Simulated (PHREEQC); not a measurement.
**Buffer**

Solution (20 °C): 2.2 mmol/kgw NaHCO3, 1.7 mmol/kgw Na2HPO4, 5.4 mmol/kgw KCl and 0.069 mmol/kgw CO2. Closed to the air; pH follows from the charge balance.

All values are PHREEQC results (ion-association model, phreeqc.dat), not measurements.

Precipitation was switched off in this run.

### Question
Predict the pH, ionic strength, specific conductance.

### Answer
pH 8.37; ionic strength 0.0126 mol/kgw; specific conductance 1110 µS/cm.

### Question
In which forms is C present?

### Answer
HCO3- 97 %, CO3-2 1.3 %, CO2 0.9 % of the C.

Complexes and solids missing from the database can't appear.
